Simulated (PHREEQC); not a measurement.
Part of a PHREEQC output (ion-association model, phreeqc.dat) (species under 1e-09 mol/kgw left out):

```
Initial solution 1.

-----------------------------Solution composition------------------------------

	Elements           Molality       Moles

	Br                1.000e-04   1.000e-04
	Cl                1.200e-04   1.200e-04
	Li                1.200e-04   1.200e-04
	Na                5.500e-02   5.500e-02
	S(6)              5.500e-02   5.500e-02
	Zn                5.000e-05   5.000e-05

----------------------------Description of solution----------------------------

                                       pH  =   1.622      Charge balance
                                       pe  =   4.000
    Specific Conductance (µS/cm,  20°C)  = 13042
                        Density (g/cm³)  =   1.00340
                               Volume (L)  =   1.00321
                        Activity of water  =   0.998
                 Ionic strength (mol/kgw)  =   1.083e-01
                       Mass of water (kg)  =   1.000e+00
                 Total alkalinity (eq/kg)  =  -5.500e-02
                       Temperature (°C)  =  20.00
                  Electrical balance (eq)  =  -1.900e-14
 Percent error, 100*(Cat-|An|)/(Cat+|An|)  =  -0.00
                               Iterations  =   9
                                  Total H  = 1.110674e+02
                                  Total O  = 5.572622e+01

----------------------------Distribution of species----------------------------

                                               Log       Log       Log    mole V
   Species          Molality    Activity  Molality  Activity     Gamma  cm³/mol

   H+              2.901e-02   2.388e-02    -1.537    -1.622    -0.084      0.00
   H2O             5.551e+01   9.977e-01     1.744    -0.001     0.000     18.05
Br            1.000e-04
   Br-             1.000e-04   7.486e-05    -4.000    -4.126    -0.126     24.56
Cl            1.200e-04
   Cl-             1.200e-04   9.150e-05    -3.921    -4.039    -0.118     18.17
   ZnCl+           2.414e-09   1.847e-09    -8.617    -8.733    -0.116    -19.36
Li            1.200e-04
   Li+             1.151e-04   9.117e-05    -3.939    -4.040    -0.101     -1.00
   LiSO4-          4.950e-06   3.859e-06    -5.305    -5.414    -0.108     (0)
Na            5.500e-02
   Na+             5.254e-02   4.109e-02    -1.280    -1.386    -0.107     -1.35
   NaSO4-          2.464e-03   1.934e-03    -2.608    -2.714    -0.105     16.52
S(6)          5.500e-02
   SO4-2           2.651e-02   9.697e-03    -1.577    -2.013    -0.437     14.87
   HSO4-           2.599e-02   2.023e-02    -1.585    -1.694    -0.109     40.17
   NaSO4-          2.464e-03   1.934e-03    -2.608    -2.714    -0.105     16.52
   ZnSO4           2.001e-05   2.052e-05    -4.699    -4.688     0.011     22.58
   LiSO4-          4.950e-06   3.859e-06    -5.305    -5.414    -0.108     (0)
   Zn(SO4)2-2      4.580e-06   1.682e-06    -5.339    -5.774    -0.435    -15.66
Zn            5.000e-05
   Zn+2            2.541e-05   9.386e-06    -4.595    -5.028    -0.432    -24.35
   ZnSO4           2.001e-05   2.052e-05    -4.699    -4.688     0.011     22.58
   Zn(SO4)2-2      4.580e-06   1.682e-06    -5.339    -5.774    -0.435    -15.66
   ZnCl+           2.414e-09   1.847e-09    -8.617    -8.733    -0.116    -19.36

------------------------------Saturation indices-------------------------------

  Phase               SI** log IAP   log K(293 K,   1 atm)

  H2(g)           -11.28    -14.37   -3.09  H2
  H2O(g)           -1.63     -0.00    1.63  H2O
  Halite           -6.99     -5.42    1.57  NaCl
  O2(g)           -62.43    -65.28   -2.85  O2
  Zn(OH)2(e)      -13.29     -1.79   11.50  Zn(OH)2

**For a gas, SI = log10(fugacity). Fugacity = pressure * phi / 1 atm.
  For ideal gases, phi = 1.
```

### Question
What share of the S does its main species hold, and what mean charge does dissolved S carry?

### Answer
SO4-2 holds 48 % of the S; over all its species the charge per S is -1.48.

Precipitation was switched off in this run. Species that the database lacks are ignored. Rows of some solids may be left out of the saturation table. The pe isn't typed and stays at its default of 4, so the indices of metals, sulfur and redox gases mean little.
